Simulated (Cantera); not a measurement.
A freely propagating, adiabatic, planar premixed flame of C2H6 : O2 : N2 = 1 : 2.92 : 11 (molar parts), equivalence ratio 1.2, unburnt at 448 K and 10.0 bar; mixture-averaged transport, grid criteria slope 0.08 and curve 0.16, no radiation.

Model: GRI-Mech 3.0 (53 species, 325 reactions), integrated in Cantera. Burning velocities carry a grid error of a few per cent, more on coarse grids.

Q: What does this change do: inlet temperature 448 to 348 K?

A: 
| quantity | before | after |
|---|---|---|
| laminar burning velocity | 41.9 cm/s | 26.1 cm/s |
| thermal thickness | 0.0545 mm | 0.0633 mm |
| peak x(C2H) | 3.69e-6 | 2.66e-6 |
| peak x(OH) | 0.00375 | 0.00290 |

Q: What does this change do: 0.85 parts H2O added?

A: 
```
quantity                     before      after
------------------------  ---------  ---------
laminar burning velocity  41.9 cm/s  33.2 cm/s
thermal thickness         0.0545 mm  0.0667 mm
peak x(C2H)                 3.69e-6    2.26e-6
peak x(OH)                  0.00375    0.00270
```

Q: What does this change do: O2 2.92 to 3.7 parts?

A: 
| quantity | before | after |
|---|---|---|
| laminar burning velocity | 41.9 cm/s | 64.8 cm/s |
| thermal thickness | 0.0545 mm | 0.0398 mm |
| peak x(C2H) | 3.69e-6 | 3.39e-6 |
| peak x(OH) | 0.00375 | 0.0100 |
